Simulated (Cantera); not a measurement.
A Cantera script and its output.

```python
import numpy as np
import cantera as ct

gas = ct.Solution("gri30.yaml")
gas.TPX = 423, 1000000, {'C2H6': 1, 'O2': 2.33, 'N2': 11.7}
flame = ct.FreeFlame(gas, width=0.008)
flame.set_refine_criteria(ratio=3, slope=0.08, curve=0.16)
flame.transport_model = "mixture-averaged"
flame.solve(loglevel=0, auto=True)
flame.transport_model = "multicomponent"
flame.soret_enabled = True
flame.solve(loglevel=0, refine_grid=True)
z, T = flame.grid, flame.T
thick = (T[-1] - T[0]) / np.gradient(T, z).max()
show = ['C2H6', 'O2', 'NO', 'CH3', 'C2H2', 'O']
print(f"laminar burning velocity  {flame.velocity[0] * 100:.3f} cm/s")
print(f"burnt temperature         {T[-1]:.1f} K")
print(f"thermal thickness         {thick * 1e3:.4f} mm")
print(f"grid points               {len(z)}")
z0 = z[flame.heat_release_rate.argmax()]
print(f"{'z/mm':>9s}{'T/K':>9s}{'u/(m/s)':>9s}" + "".join(f"{s:>11s}" for s in show))
rows = []
for k in (-3, -2, -1.5, -1, -0.5, -0.25, 0, 0.25, 0.5, 1, 2, 4, 8):
    zz = z0 + k * thick
    rows.append([k * thick, np.interp(zz, z, T), np.interp(zz, z, flame.velocity),
                 *(np.interp(zz, z, flame.X[gas.species_index(s)]) for s in show)])
    print(f"{rows[-1][0] * 1e3:9.3f}{rows[-1][1]:9.1f}{rows[-1][2]:9.3f}" + "".join(f"{x:11.3e}" for x in rows[-1][3:]))
```

Result:

```
laminar burning velocity  9.858 cm/s
burnt temperature         1816.6 K
thermal thickness         0.1741 mm
grid points               124
     z/mm      T/K  u/(m/s)       C2H6         O2         NO        CH3       C2H2          O
   -0.522    423.7    0.099  6.641e-02  1.546e-01  2.717e-13 -9.280e-14  2.649e-07 -1.034e-14
   -0.348    430.6    0.101  6.621e-02  1.537e-01  4.873e-12 -2.165e-13  4.055e-06 -7.424e-14
   -0.261    452.5    0.106  6.583e-02  1.514e-01  2.629e-11  1.280e-14  2.048e-05 -5.160e-14
   -0.174    565.8    0.135  6.266e-02  1.404e-01  3.258e-10  1.860e-11  1.494e-04  4.517e-15
   -0.087    935.0    0.229  4.402e-02  1.010e-01  8.873e-09  5.246e-08  8.006e-04  2.171e-10
   -0.044   1247.1    0.311  2.136e-02  6.405e-02  6.349e-08  2.882e-05  1.559e-03  4.421e-07
    0.000   1559.2    0.397  2.328e-03  2.676e-02  1.793e-07  3.737e-04  2.915e-03  1.034e-05
    0.044   1709.0    0.438  1.507e-04  1.054e-02  2.754e-07  3.343e-04  3.962e-03  6.566e-06
    0.087   1764.9    0.452  4.851e-05  5.172e-03  3.279e-07  2.445e-04  3.987e-03  2.538e-06
    0.174   1801.9    0.462  1.643e-05  1.919e-03  3.539e-07  1.410e-04  3.740e-03  5.771e-07
    0.348   1819.1    0.466  5.030e-06  5.316e-04  3.479e-07  7.542e-05  3.535e-03  9.254e-08
    0.697   1824.6    0.467  2.292e-06  8.568e-05  3.228e-07  5.048e-05  3.409e-03  1.280e-08
    1.393   1824.5    0.468  1.517e-06  6.645e-06  2.855e-07  4.078e-05  3.258e-03  2.678e-09
```

Model: GRI-Mech 3.0 (53 species, 325 reactions), integrated in Cantera. Burning velocities carry a grid error of a few per cent, more on coarse grids.
